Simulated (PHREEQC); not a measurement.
Predominance of As at 25 °C: total As 0.0005 mol/kgw, in an inert sodium salt; pH is set by adding NaOH or an inert acid, and the ionic strength runs from 0.0025 to 0.14 mol/kgw over the map. No CO2 enters from the air. The second axis is pe, inside the stability field of water, with full redox equilibrium. Solids allowed: Arsenolite, As_native. Others were left out.  Each point names the form that holds most of the As.

All values are PHREEQC results (ion-association model, wateq4f.dat), not measurements.

Task: Which form predominates at each of these points? (1) pH 10, pe 7 (Eh 0.41 V); (2) pH 7, pe -3 (Eh -0.18 V); (3) pH 1, pe 0 (Eh 0.00 V); (4) pH 13, pe -1 (Eh -0.06 V); (5) pH 1, pe 16 (Eh 0.95 V); (6) pH 1, pe 17 (Eh 1.01 V).

Result: (1) HAsO4-2; (2) H3AsO3 (aq); (3) As_native (solid); (4) AsO4-3; (5) H3AsO4 (aq); (6) H3AsO4 (aq).

Phases and species missing from the database can't appear, and slow reactions may keep a real system off this map.
